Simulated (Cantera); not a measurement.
Feed: 1 mol CHF₃, 3.5 mol H₂, at 1.33 mbar.

Equilibrium computed with Cantera from the NASA thermochemical tables; the gas is ideal and each condensed phase is pure. Candidate condensed phases: C, C₆H₆, C₇H₈, C₈H₁₈; 110 gas species. Ions and electrons are included (thermal ionisation). Equilibrium is a limit: real reactors are often held back by kinetics, nucleation or transport. All values below are at 4227 °C.

Base state: H 0.666, F 0.250, C 0.0832, HF 0.000484, e- 9.68e-5, C+ 9.26e-5, H₂ 4.95e-5, CF 3.58e-5 (mole fractions); condensed: gas only.

Problem. What changes in the equilibrium state with this change: pressure from 1.33 mbar to 62.0 mbar?

Solution. 
```tsv
species	before	after
H	0.666	0.659
F	0.250	0.234
C	0.0832	0.0808
HF	0.000484	0.0209
C₂H	1.41e-8	2.84e-5
C₃	4.02e-8	7.97e-5
H₂	4.95e-5	0.00225
```
